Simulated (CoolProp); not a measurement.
A single-stage vapour-compression cycle with the fluid: evaporating at 302.15 K (dew point), condensing at 357.15 K (bubble point), superheat 8 K, subcooling 2 K, compressor efficiency 0.65, no pressure losses. The same conditions are run with several fluids, on thermodynamics alone (safety and materials aside).

Values from CoolProp's reference Helmholtz-energy equation of state of each fluid (1,2-dichloroethane: Thol 2015; isohexane: Lemmon 2006; acetone: Lemmon 2006; neopentane: Lemmon 2006; R152A: Outcalt 1996; isobutane: Bücker 2006).

```json
[
 {"fluid": "1,2-dichloroethane", "cooling COP": "3.14", "pressure ratio": "8.11", "discharge temperature (K)": "415.5", "refrigerating effect (kJ/kg)": "289", "volumetric capacity (kJ/m³)": "141"},
 {"fluid": "isohexane", "cooling COP": "2.78", "pressure ratio": "6.14", "discharge temperature (K)": "359.7", "refrigerating effect (kJ/kg)": "232", "volumetric capacity (kJ/m³)": "262"},
 {"fluid": "acetone", "cooling COP": "3.08", "pressure ratio": "6.64", "discharge temperature (K)": "407.9", "refrigerating effect (kJ/kg)": "423", "volumetric capacity (kJ/m³)": "356"},
 {"fluid": "neopentane", "cooling COP": "2.53", "pressure ratio": "4.13", "discharge temperature (K)": "?", "refrigerating effect (kJ/kg)": "181", "volumetric capacity (kJ/m³)": "1050"},
 {"fluid": "R152A", "cooling COP": "?", "pressure ratio": "3.80", "discharge temperature (K)": "391.8", "refrigerating effect (kJ/kg)": "178", "volumetric capacity (kJ/m³)": "?"},
 {"fluid": "isobutane", "cooling COP": "2.49", "pressure ratio": "3.71", "discharge temperature (K)": "367.6", "refrigerating effect (kJ/kg)": "197", "volumetric capacity (kJ/m³)": "1940"}
]
```

Q: What belongs in the gaps?

A: 
- neopentane, discharge temperature (K): 358.4
- R152A, cooling COP: 2.52
- R152A, volumetric capacity (kJ/m³): 3530
